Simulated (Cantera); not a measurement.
**Premixed flame**

A freely propagating, adiabatic, planar premixed flame of 5.99 % C2H4, 18.9 % O2, 71.3 % N2, 3.77 % H2, equivalence ratio 1.0, unburnt at 375 K and 8.29 atm; mixture-averaged transport, grid criteria slope 0.08 and curve 0.16, no radiation.

Detailed kinetics in Cantera: GRI-Mech 3.0 (53 species, 325 reactions). GRI-Mech 3.0 was tuned for natural gas; its chemistry of ethylene as a main component is partial and can be far from experiment. Burning velocities carry a grid error of a few per cent, more on coarse grids.

```tsv
z (mm)	T (K)	u (m/s)	x C2H4	x O2	x CH4	x NO2	x NO	x CO
-0.112	375	0.853	0.0599	0.189	5.79e-8	<1e-8	<1e-8	7.37e-7
-0.0748	376	0.854	0.0600	0.189	9.63e-7	<1e-8	<1e-8	1.39e-5
-0.0561	379	0.860	0.0600	0.190	5.42e-6	<1e-8	<1e-8	8.52e-5
-0.0374	407	0.924	0.0597	0.188	5.09e-5	5.67e-8	1.47e-8	0.000923
-0.0187	734	1.68	0.0510	0.165	0.000622	6.91e-7	6.72e-7	0.0139
-0.00935	1209	2.79	0.0312	0.124	0.00152	3.97e-7	3.52e-6	0.0374
0	1679	3.93	0.00899	0.0769	0.00155	6.34e-8	8.94e-6	0.0632
0.00935	1945	4.57	0.000906	0.0456	0.000507	2.33e-8	1.77e-5	0.0707
0.0187	2063	4.82	3.86e-5	0.0303	7.39e-5	2.72e-8	2.73e-5	0.0636
0.0374	2176	5.04	3.95e-8	0.0194	7.31e-7	3.54e-8	4.03e-5	0.0487
0.0748	2289	5.26	<1e-8	0.0133	<1e-8	4.15e-8	5.60e-5	0.0377
0.150	2381	5.44	<1e-8	0.00912	<1e-8	4.78e-8	7.70e-5	0.0313
0.299	2443	5.56	<1e-8	0.00621	<1e-8	5.20e-8	0.000106	0.0267
```
x: mole fraction of selected species; z is measured from the peak of heat release.

laminar burning velocity: 85.3 cm/s
thermal thickness: 0.0374 mm
peak x(CH4): 0.00178
peak x(CO): 0.0709
grid points: 157
